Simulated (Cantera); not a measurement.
Standard-state values (1 bar) from the NASA 1993 polynomials, evaluated with Cantera. Values are per mole of reaction as written; species without (g) are pure solids or liquids, kept so even where they would boil at 1 bar.

2 Ca(OH)2 ⇌ 2 OH(g) + 2 CaO + H2(g)

| T (K) | ΔH° (kJ) | ΔS° (J/K) | ΔG° (kJ) | log10 K |
|---|---|---|---|---|
| 350 | (withheld) | (withheld) | (withheld) | (withheld) |
| 400 | 779.8 | 405.2 | 617.7 | -80.66 |
| 450 | 778.9 | 403.1 | 597.5 | -69.35 |
| 500 | (withheld) | (withheld) | (withheld) | (withheld) |
| 550 | (withheld) | (withheld) | (withheld) | (withheld) |
| 600 | (withheld) | (withheld) | (withheld) | (withheld) |
| 650 | 774.2 | 394.5 | 517.7 | -41.60 |
| 700 | 772.8 | 392.4 | 498.1 | -37.16 |

**Question.** Some entries are withheld; supply them.

**Answer.** 
- 350, ΔH° (kJ): 780.4
- 350, ΔS° (J/K): 406.8
- 350, ΔG° (kJ): 638.0
- 350, log10 K: -95.22
- 500, ΔH° (kJ): 777.9
- 500, ΔS° (J/K): 401.0
- 500, ΔG° (kJ): 577.4
- 500, log10 K: -60.32
- 550, ΔH° (kJ): 776.7
- 550, ΔS° (J/K): 398.8
- 550, ΔG° (kJ): 557.4
- 550, log10 K: -52.94
- 600, ΔH° (kJ): 775.5
- 600, ΔS° (J/K): 396.6
- 600, ΔG° (kJ): 537.5
- 600, log10 K: -46.79
